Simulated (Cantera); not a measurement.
Input: 1 mol Fe, 3.8 mol NH3, 4 mol CO, held at 1202 °C and 750 Pa.

Cantera equilibrium calculation (NASA polynomials, part measured and part estimated; ideal gas, pure solids and liquids). Candidate condensed phases: C, C6H6, C7H8, C8H18, Fe, Fe(CO)5, FeO, Fe(OH)2, Fe(OH)3, Fe2O3, Fe3O4, H2O; 140 gas species. Equilibrium is a limit: real reactors are often held back by kinetics, nucleation or transport.

Base state: H2 0.491, CO 0.345, N2 0.164, H 0.000105, HCN 2.85e-5, H2O 2.31e-5, Fe 1.16e-5 (mole fractions); condensed: Fe(γ).

### Question
What changes in the equilibrium state with this change: Fe replaced by Pb?

### Answer
| species | before | after |
|---|---|---|
| H2 | 0.491 | 0.452 |
| CO | 0.345 | 0.317 |
| N2 | 0.164 | 0.151 |
| Pb | 0 | 0.0794 |
| Fe | 1.16e-5 | 0 |
| H2O | 2.31e-5 | 2.04e-5 |
| HCN | 2.85e-5 | 2.52e-5 |
| Fe(γ), mol | 1.000 | 0 |
Further candidate phases: Pb, PbO, PbO2, Pb3O4.

### Question
What changes in the equilibrium state with this change: NH3 from 3.8 to 0.2 mol?

### Answer
| species | before | after |
|---|---|---|
| CO | 0.345 | 0.909 |
| H2 | 0.491 | 0.0682 |
| N2 | 0.164 | 0.0227 |
| Fe | 1.16e-5 | 1.16e-5 |
| H2O | 2.31e-5 | 2.32e-6 |
| H | 0.000105 | 3.91e-5 |
| Fe(γ), mol | 1.000 | 1.000 |
